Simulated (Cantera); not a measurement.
An isothermal, constant-pressure homogeneous reactor starts with C2H6 : O2 : N2 = 0.006 : 0.048 : 1 (molar parts), equivalence ratio 0.44, at 1573 K and 1.01 bar.

Cantera simulation using GRI-Mech 3.0 (53 species, 325 reactions); the numbers are that mechanism's predictions, not measurements. The temperature is held fixed by assumption; the heat of reaction is taken as removed at once.

x: mole fraction; the columns are a selection and need not sum to one.

```csv
t (s),x C2H6,x O2,x CH2,x H2,x C2H2,x N2O
0.000200,<1e-12,0.0276,<1e-12,0.000791,<1e-12,2.70e-7
0.000580,<1e-12,0.0259,<1e-12,0.000525,<1e-12,3.63e-7
0.00168,<1e-12,0.0255,<1e-12,0.000134,<1e-12,5.50e-7
0.00488,<1e-12,0.0255,<1e-12,2.23e-5,<1e-12,7.14e-7
0.0141,<1e-12,0.0255,<1e-12,3.93e-6,<1e-12,5.62e-7
0.0410,<1e-12,0.0255,<1e-12,[?],<1e-12,[?]
0.119,<1e-12,0.0255,<1e-12,5.32e-7,<1e-12,[?]
0.345,<1e-12,0.0255,<1e-12,5.11e-7,<1e-12,4.36e-8
1.00,<1e-12,0.0255,<1e-12,5.11e-7,<1e-12,4.36e-8
```

Complete the blanks.


- 0.0410, x H2: 9.81e-7
- 0.0410, x N2O: 1.76e-7
- 0.119, x N2O: 4.74e-8
